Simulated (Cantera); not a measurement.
# Metals in furnace atmospheres: Al + CO2 + H2

A closed system holds: 1 mol Al, 6.9 mol CO2, a varied amount of H2, at 0.00750 bar.

Cantera equilibrium calculation (NASA polynomials, part measured and part estimated; ideal gas, pure solids and liquids). Candidate condensed phases: Al, Al2O3, C, C6H6, C7H8, C8H18, H2O; 121 gas species. The numbers say what is thermodynamically allowed, not how fast it happens.

Stable condensed phases:

```
T in K \ n(H2) in mol
          16  23  33  47  67  95 130
   1700    A   A   A   A   A   A   A
   1600    A   A   A   A   A   A   A
   1500    A   A   A   A   A   A   A
   1400    A   A   A   A   A   A   A
   1300    A   A   A   A   A   A   A
   1200    A   A   A   A   A   A   A
   1100    A   A   A   A   A   A   A
   1000    A   A   A   A   A   A   A
    900    A   A   A   A   A   A   A
    800    A   A   A   A   A   A   A
    700    B   B   B   B   A   A   A
    600    B   B   A   A   A   A   A
```

A: Al2O3; B: Al2O3 + C.
